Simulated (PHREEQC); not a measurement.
PHREEQC input (ion-association model, wateq4f.dat):

```
SOLUTION_SPECIES
  PO4-3 + 3H+ = H3PO4  # constants of phreeqc.dat
    -log_k 21.721
    -delta_h -10.1 kJ
SOLUTION 1
  temp 25
  units mmol/kgw
  pH 7 charge
  Na 39
  Si 0.29
  P 0.28
  K 0.84
END
```

Output (species under 1e-08 mol/kgw left out):

```
Initial solution 1.

-----------------------------Solution composition------------------------------

	Elements           Molality       Moles

	K                 8.400e-04   8.400e-04
	Na                3.900e-02   3.900e-02
	P                 2.800e-04   2.800e-04
	Si                2.900e-04   2.900e-04

----------------------------Description of solution----------------------------

                                       pH  =  12.504      Charge balance
                                       pe  =   4.000
                        Activity of water  =   0.999
                 Ionic strength (mol/kgw)  =   4.062e-02
                       Mass of water (kg)  =   1.000e+00
                 Total alkalinity (eq/kg)  =   3.956e-02
                       Temperature (°C)  =  25.00
                  Electrical balance (eq)  =   7.262e-13
 Percent error, 100*(Cat-|An|)/(Cat+|An|)  =   0.00
                               Iterations  =  11
                                  Total H  = 1.110520e+02
                                  Total O  = 5.554719e+01

----------------------------Distribution of species----------------------------

                                               Log       Log       Log    mole V
   Species          Molality    Activity  Molality  Activity     Gamma  cm³/mol

   OH-             3.870e-02   3.193e-02    -1.412    -1.496    -0.083     (0)
   H2O             5.551e+01   9.987e-01     1.744    -0.001     0.000     18.07
K             8.400e-04
   K+              8.400e-04   6.941e-04    -3.076    -3.159    -0.083     (0)
   KHPO4-          4.877e-08   4.097e-08    -7.312    -7.388    -0.076     (0)
Na            3.900e-02
   Na+             3.900e-02   3.257e-02    -1.409    -1.487    -0.078     (0)
   NaHPO4-         2.289e-06   1.922e-06    -5.640    -5.716    -0.076     (0)
P             2.800e-04
   PO4-3           2.160e-04   4.359e-05    -3.666    -4.361    -0.695     (0)
   HPO4-2          6.166e-05   3.027e-05    -4.210    -4.519    -0.309     (0)
   NaHPO4-         2.289e-06   1.922e-06    -5.640    -5.716    -0.076     (0)
   KHPO4-          4.877e-08   4.097e-08    -7.312    -7.388    -0.076     (0)
Si            2.900e-04
   H3SiO4-         2.127e-04   1.764e-04    -3.672    -3.754    -0.081     (0)
   H2SiO4-2        7.697e-05   3.832e-05    -4.114    -4.417    -0.303     (0)
   H4SiO4          3.710e-07   3.745e-07    -6.431    -6.427     0.004     (0)

------------------------------Saturation indices-------------------------------

  Phase               SI** log IAP   log K(298 K,   1 atm)

  Chalcedony       -2.87     -6.43   -3.55  SiO2
  Cristobalite     -2.84     -6.43   -3.59  SiO2
  H2(g)           -33.01    -36.16   -3.15  H2
  H2O(g)           -1.51     -0.00    1.51  H2O
  O2(g)           -17.17    -20.06   -2.89  O2
  Quartz           -2.44     -6.43   -3.98  SiO2
  Silicagel        -3.41     -6.43   -3.02  SiO2
  SiO2(a)          -3.71     -6.43   -2.71  SiO2

**For a gas, SI = log10(fugacity). Fugacity = pressure * phi / 1 atm.
  For ideal gases, phi = 1.
```

Precipitation was switched off in this run. Complexes and solids missing from the database can't appear. H3PO4, which wateq4f.dat lacks, is added to it with the constant of phreeqc.dat. Rows of some solids may be left out of the saturation table. The pe isn't typed and stays at its default of 4, so the indices of metals, sulfur and redox gases mean little.
